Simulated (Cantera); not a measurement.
Stirred combustor or abatement burner

A perfectly stirred reactor is fed with 2.91 % C3H8, 17.3 % O2, 65.2 % N2, 14.6 % H2O, equivalence ratio 0.84, at 250000 Pa; it is adiabatic with a 600 K inlet, and is followed from long to short residence time, starting on the burning branch (τ in s: 0.17, 0.057, 0.019, 0.0064, 0.0021, 0.00072, 0.00024, 8.1e-05, 2.7e-05).

Computed with Cantera and GRI-Mech 3.0 (53 species, 325 reactions). GRI-Mech 3.0 was tuned for natural gas; its chemistry of propane as a main component is partial and can be far from experiment.

| τ (s) | T (K) | x C3H8 | x O2 | x H2O | x CH2CO | x H2O2 |
|---|---|---|---|---|---|---|
| 0.17 | 2071 | 8.45e-8 | 0.0267 | 0.253 | 1.38e-7 | 1.60e-7 |
| 0.057 | 2069 | 2.42e-7 | 0.0269 | 0.252 | 3.90e-7 | 1.73e-7 |
| 0.019 | 2062 | 6.70e-7 | 0.0273 | 0.252 | 1.04e-6 | 2.05e-7 |
| 0.0064 | 2047 | 1.73e-6 | 0.0279 | 0.250 | 2.55e-6 | 2.70e-7 |
| 0.0021 | 2019 | 4.31e-6 | 0.0292 | 0.248 | 5.89e-6 | 3.88e-7 |
| 0.00072 | 1976 | 1.00e-5 | 0.0313 | 0.245 | 1.27e-5 | 5.64e-7 |
| 0.00024 | 1909 | 2.46e-5 | 0.0350 | 0.241 | 2.88e-5 | 8.40e-7 |
| 8.1e-5 | 1806 | 7.27e-5 | 0.0421 | 0.236 | 7.71e-5 | 1.30e-6 |
| 2.7e-5 | 600 | 0.0291 | 0.173 | 0.146 | <1e-12 | <1e-12 |
x: mole fraction; the columns are a selection and need not sum to one.
